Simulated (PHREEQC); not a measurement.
Predominance of Fe at 10 °C: total Fe 3e-05 mol/kgw, in an inert sodium salt; pH is set by adding NaOH or an inert acid, and the ionic strength runs from 0.0011 to 0.12 mol/kgw over the map. No CO2 enters from the air. The second axis is pe, inside the stability field of water, with full redox equilibrium. Only these solids could form: Goethite, Magnetite.  Each point names the form that holds most of the Fe.

The numbers come from PHREEQC with the ion-association model, wateq4f.dat.

### Question
Which form predominates at each of these points? (1) pH 1, pe 5 (Eh 0.28 V); (2) pH 4, pe 0.5 (Eh 0.03 V); (3) pH 6, pe 11 (Eh 0.62 V); (4) pH 9, pe -7 (Eh -0.39 V); (5) pH 9, pe -5.5 (Eh -0.31 V); (6) pH 9, pe 8 (Eh 0.45 V).

### Answer
(1) Fe+2; (2) Fe+2; (3) Goethite (solid); (4) Magnetite (solid); (5) Magnetite (solid); (6) Goethite (solid).

Phases and species missing from the database can't appear, and slow reactions may keep a real system off this map. Away from 25 °C the constants follow the database's enthalpies or fits; those with neither stay at their 25 °C values. Solid Fe(OH)2 and iron metal are not in the database.
